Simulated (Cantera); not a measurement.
A freely propagating, adiabatic, planar premixed flame of C₂H₆ : O₂ : N₂ = 1 : 4.49 : 16.2 (molar parts), equivalence ratio 0.78, unburnt at 300 K and 17000 Pa; mixture-averaged transport, grid criteria slope 0.08 and curve 0.16, no radiation.

Cantera simulation using GRI-Mech 3.0 (53 species, 325 reactions); the numbers are that mechanism's predictions, not measurements. Burning velocities carry a grid error of a few per cent, more on coarse grids.

Question: How do the results move with these cheaper or finer settings: unity-Lewis-number transport; multicomponent transport; multicomponent+Soret transport; grid criteria slope 0.5, curve 1; grid criteria slope 0.25, curve 0.5; grid criteria slope 0.03, curve 0.06?

Answer: 
| setting | laminar burning velocity | thermal thickness | peak x(CH₄) | peak x(H₂) | grid points |
|---|---|---|---|---|---|
| as above | 48.4 cm/s | 1.90 mm | 0.00140 | 0.0143 | 150 |
| unity-Lewis-number transport | 34.5 cm/s | 2.34 mm | 0.000632 | 0.0130 | 134 |
| multicomponent transport | 48.5 cm/s | 1.92 mm | 0.00140 | 0.0143 | 150 |
| multicomponent+Soret transport | 48.1 cm/s | 1.92 mm | 0.00131 | 0.0136 | 150 |
| grid criteria slope 0.5, curve 1 | 54.8 cm/s | 2.08 mm | 0.00147 | 0.0154 | 41 |
| grid criteria slope 0.25, curve 0.5 | 50.3 cm/s | 1.97 mm | 0.00138 | 0.0143 | 71 |
| grid criteria slope 0.03, curve 0.06 | 47.5 cm/s | 1.89 mm | 0.00138 | 0.0140 | 365 |
The base run took roughly 50 core-seconds.
Unity Lewis numbers drop preferential diffusion, which matters most where H2 and H carry the flame; Soret adds thermal diffusion.
